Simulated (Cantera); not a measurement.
A closed system holds: 1 mol CHF₃, 0.05 mol HCl, 0.97 mol H₂, equilibrated at 723.15 K and 1330 Pa.

Cantera equilibrium calculation (NASA polynomials, part measured and part estimated; ideal gas, pure solids and liquids). Candidate condensed phases: C, C₆H₆, C₇H₈, C₈H₁₈; 118 gas species. Condensed phases not in the tables: fluorocarbon polymer. Gases not in the tables: C₂F₆ and larger saturated fluorocarbons. Rates play no part.

Base state: HF 0.978, HCl 0.0166, CF₄ 0.00499 (mole fractions); condensed: C(graphite).

### Question
What changes in the equilibrium state with this change: CHF₃ replaced by CH₃F?

### Answer
| species | before | after |
|---|---|---|
| H₂ | <1e-9 | 0.616 |
| HF | 0.978 | 0.340 |
| CH₄ | <1e-9 | 0.0269 |
| HCl | 0.0166 | 0.0170 |
| CF₄ | 0.00499 | <1e-9 |
| C(graphite), mol | 0.985 | 0.921 |
